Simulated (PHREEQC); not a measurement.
PHREEQC input (ion-association model, phreeqc.dat):

```
SOLUTION 1
  temp 25
  units mol/kgw
  pH 7 charge
  P 0.056
  Si 6.8e-06
  C(4) 1 CO2(g) -2
END
```

Output (species under 1e-08 mol/kgw left out):

```
Initial solution 1.

-----------------------------Solution composition------------------------------

	Elements           Molality       Moles

	C(4)              3.389e-04   3.389e-04  Equilibrium with CO2(g)
	P                 5.600e-02   5.600e-02
	Si                6.800e-06   6.800e-06

----------------------------Description of solution----------------------------

                                       pH  =   1.791      Charge balance
                                       pe  =   4.000
    Specific Conductance (µS/cm,  25°C)  = 6309
                        Density (g/cm³)  =   1.00013
                               Volume (L)  =   1.00538
                        Activity of water  =   0.999
                 Ionic strength (mol/kgw)  =   1.813e-02
                       Mass of water (kg)  =   1.000e+00
                 Total alkalinity (eq/kg)  =  -5.600e-02
                       Total CO2 (mol/kg)  =   3.389e-04
                       Temperature (°C)  =  25.00
                  Electrical balance (eq)  =  -2.678e-11
 Percent error, 100*(Cat-|An|)/(Cat+|An|)  =  -0.00
                               Iterations  =  14
                                  Total H  = 1.111805e+02
                                  Total O  = 5.573092e+01

----------------------------Distribution of species----------------------------

                                               Log       Log       Log    mole V
   Species          Molality    Activity  Molality  Activity     Gamma  cm³/mol

   H+              1.813e-02   1.619e-02    -1.742    -1.791    -0.049      0.00
   H2O             5.551e+01   9.987e-01     1.744    -0.001     0.000     18.07
C(4)          3.389e-04
   CO2             3.388e-04   3.403e-04    -3.470    -3.468     0.002     34.43
   HCO3-           1.061e-08   9.336e-09    -7.974    -8.030    -0.055     24.82
P             5.600e-02
   H3PO4           3.787e-02   3.803e-02    -1.422    -1.420     0.002     47.41
   H2PO4-          1.813e-02   1.596e-02    -1.742    -1.797    -0.055     33.32
   HPO4-2          1.027e-07   6.119e-08    -6.988    -7.213    -0.225      7.10
Si            6.800e-06
   H4SiO4          6.800e-06   6.828e-06    -5.167    -5.166     0.002     52.08

------------------------------Saturation indices-------------------------------

  Phase               SI** log IAP   log K(298 K,   1 atm)

  Chalcedony       -1.61     -5.16   -3.55  SiO2
  CO2(g)           -2.00     -3.47   -1.47  CO2	 Pressure   0.0 atm, phi 1.000
  H2(g)           -11.63    -14.73   -3.10  H2
  H2O(g)           -1.50     -0.00    1.50  H2O
  O2(g)           -60.03    -62.92   -2.89  O2
  Quartz           -1.18     -5.16   -3.98  SiO2
  SiO2(a)          -2.45     -5.16   -2.71  SiO2

**For a gas, SI = log10(fugacity). Fugacity = pressure * phi / 1 atm.
  For ideal gases, phi = 1.
```

This is a speciation only: nothing precipitates in the calculation. Species that the database lacks are ignored. Rows of some solids may be left out of the saturation table. The pe isn't typed and stays at its default of 4, so the indices of metals, sulfur and redox gases mean little.
